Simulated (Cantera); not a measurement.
Input: 1 mol SiCl₄, 0.14 mol CH₄, a varied amount of H₂, held at 10.0 Torr.

Cantera equilibrium calculation (NASA polynomials, part measured and part estimated; ideal gas, pure solids and liquids). Candidate condensed phases: C, C₆H₆, C₇H₈, C₈H₁₈, Si, SiC; 109 gas species. Mutual solubility and eutectic melting of coexisting phases are not modelled. The tables' values for SiCl₃ are old estimates. Kinetics and transport are ignored.

### Question
What condenses at these points (T in °C, n(H₂) in mol): (1525, 340); (1900, 960); (1375, 680); (1375, 59); (1750, 340); (1675, 41)?

### Answer
```json
[
 {"T (°C)": "1525", "n(H₂) in mol": "340", "condensed phases": "Si + SiC", "Si condensed (%)": "76.1"},
 {"T (°C)": "1900", "n(H₂) in mol": "960", "condensed phases": "gas only", "Si condensed (%)": "0.0"},
 {"T (°C)": "1375", "n(H₂) in mol": "680", "condensed phases": "Si + SiC", "Si condensed (%)": "89.9"},
 {"T (°C)": "1375", "n(H₂) in mol": "59", "condensed phases": "Si + SiC", "Si condensed (%)": "46.5"},
 {"T (°C)": "1750", "n(H₂) in mol": "340", "condensed phases": "SiC", "Si condensed (%)": "10.8"},
 {"T (°C)": "1675", "n(H₂) in mol": "41", "condensed phases": "Si + SiC", "Si condensed (%)": "35.1"}
]
```
